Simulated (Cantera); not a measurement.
Input: 1 mol SiC, 0.011 mol CO2, a varied amount of N2, equilibrated at 1725 °C and 1 atm.

Equilibrium computed with Cantera from the NASA thermochemical tables; the gas is ideal and each condensed phase is pure. Candidate condensed phases: C, Si, SiC, SiO2, Si2N2O, Si3N4; 34 gas species. Mutual solubility and eutectic melting of coexisting phases are not modelled. Equilibrium is a limit: real reactors are often held back by kinetics, nucleation or transport.

### Question
At 53 mol N2, list the 4 most abundant gas species with their mole fractions, and the condensed phases.

### Answer
N2 1.000, CO 0.000327, SiO 8.76e-5, Si 1.23e-5. Condensed: SiC(s) + Si3N4(s).
